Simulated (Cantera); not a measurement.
Cantera run:

```python
import numpy as np
import cantera as ct

gas_names = [...]  # 103 gases of nasa_gas.yaml made of C, Cl, H
cond_names = """
    C(gr) C6H6(L) C7H8(L) C8H18(L),n-octa
""".split()


# ... load() reads the species with a 1 bar reference pressure and builds the phases ...
atoms = {
    'CCl4': {'C': 1, 'CL': 4},
    'H2': {'H': 2},
    'HCl': {'H': 1, 'CL': 1},
}
top_T = {'C(gr)': 4500}  # K; cautious upper limits of use, not melting points


# ... equilibrate(T, P, feed) seeds the gas with the atoms and calls Mixture.equilibrate('TP', solver="vcs", rtol=1e-11, max_steps=5000) ...
results = []
feed = {'CCl4': 1, 'H2': 1.1, 'HCl': 0.069}  # mol
P = 1000  # Pa
for T in [3000, 3500, 4000, 4500, 5000]:
    mix = equilibrate(T, P, feed)
    results.append((T, P, feed, dict(zip(mix.species_names, mix.species_moles))))
    x = sorted(zip(gas.X, gas.species_names), reverse=True)
    print(f"T = {T:g} K  P = {P:g} Pa  gas = {mix.phase_moles(0):.4g} mol")
    print("   x: " + "  ".join(f"{s} {v:.3e}" for v, s in x if v > 1e-06))
    print("   condensed (mol): " + ("  ".join(f"{mix.phase(i).name} {mix.phase_moles(i):.4g}"
          for i in range(1, mix.n_phases) if mix.phase_moles(i) > 1e-12) or "none"))
```

Result:

```
T = 3000 K  P = 1000 Pa  gas = 5.913 mol
   x: CL 6.015e-01  H 2.438e-01  HCL 8.637e-02  C3 3.120e-02  H2 2.384e-02  C 5.068e-03  C2 3.169e-03  C2H 2.607e-03  C2H2,acetylene 1.483e-03  C5 5.710e-04  C2HCL 1.207e-04  C4 1.054e-04  CCL 4.187e-05  CL2 3.951e-05  C4H2 3.850e-05  CH 3.515e-05  C2H2,vinylidene 4.677e-06  C2CL2 1.737e-06  CH2 1.708e-06  C6H2 1.060e-06
   condensed (mol): C(gr) 0.3084
T = 3500 K  P = 1000 Pa  gas = 6.882 mol
   x: CL 5.833e-01  H 3.152e-01  C 5.701e-02  C3 2.066e-02  C2 1.206e-02  HCL 7.947e-03  H2 2.849e-03  C2H 7.848e-04  CH 6.757e-05  CCL 6.094e-05  C5 5.095e-05  C4 4.613e-05  C2H2,acetylene 2.253e-05  CL2 8.529e-06  C2HCL 2.271e-06
   condensed (mol): none
T = 4000 K  P = 1000 Pa  gas = 7.285 mol
   x: CL 5.574e-01  H 3.096e-01  C 1.265e-01  C2 4.272e-03  HCL 1.043e-03  C3 7.069e-04  H2 3.772e-04  C2H 3.364e-05  CH 3.225e-05  CCL 2.827e-05  Electron 6.079e-06  C+ 5.946e-06  CL2 2.587e-06
   condensed (mol): none
T = 4500 K  P = 1000 Pa  gas = 7.331 mol
   x: CL 5.548e-01  H 3.091e-01  C 1.351e-01  C2 6.277e-04  HCL 2.230e-04  H2 7.991e-05  Electron 4.636e-05  C+ 4.186e-05  CH 1.055e-05  C3 9.674e-06  CCL 9.154e-06  CL+ 4.851e-06  CL2 1.090e-06
   condensed (mol): none
T = 5000 K  P = 1000 Pa  gas = 7.338 mol
   x: CL 5.544e-01  H 3.091e-01  C 1.358e-01  Electron 2.334e-04  C+ 1.969e-04  C2 1.230e-04  HCL 6.490e-05  CL+ 3.579e-05  H2 2.310e-05  CH 4.117e-06  CCL 3.537e-06  H+ 1.527e-06
   condensed (mol): none
```

Method: chemical equilibrium by Gibbs-energy minimisation in Cantera with the NASA 1993 tables (ideal gas, pure condensed phases). The tables' values for CCl are old estimates; treat these amounts as uncertain.
